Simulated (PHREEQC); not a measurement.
Solution (25 °C): 6.3 mmol/kgw NH4HF2, 120 mmol/kgw (NH4)2SiF6, 0.51 mmol/kgw H3PO4 and 0.26 mmol/kgw H2SO4. It is in equilibrium with CO2 at log p = -1 (atm). Otherwise closed; pH follows from the charge balance.

The numbers come from PHREEQC with the ion-association model, phreeqc.dat.

| Quantity | Value |
|---|---|
| pH | 3.00 |
| ionic strength | 0.368 mol/kgw |
| activity of water | 0.993 |
| density | 1.009 g/cm³ |
| total alkalinity | -487 meq/kg |

| species | molality | activity | log γ |
|---|---|---|---|
| NH4+ | 0.246 | 0.153 | -0.206 |
| SiF6-2 | 0.120 | 0.0288 | -0.620 |
| F- | 0.00647 | 0.00425 | -0.182 |
| HF | 0.00586 | 0.00638 | 0.037 |
| CO2 | 0.00313 | 0.00340 | 0.037 |
| H+ | 0.00129 | 0.00100 | -0.111 |
| H2PO4- | 0.000465 | 0.000330 | -0.149 |
| SO4-2 | 0.000157 | 3.64e-5 | -0.634 |
| HF2- | 0.000142 | 0.000104 | -0.136 |
| NH4SO4- | 9.82e-5 | 7.18e-5 | -0.136 |
| H3PO4 | 4.47e-5 | 4.86e-5 | 0.037 |
| HSO4- | 4.84e-6 | 3.54e-6 | -0.136 |
| H4SiO4 | 2.88e-6 | 3.13e-6 | 0.037 |
| HCO3- | 2.12e-6 | 1.50e-6 | -0.149 |
| (CO2)2 | 1.95e-7 | 2.12e-7 | 0.037 |

This is a speciation only: nothing precipitates in the calculation. SiF6-2 is the database's only silicon fluoride.
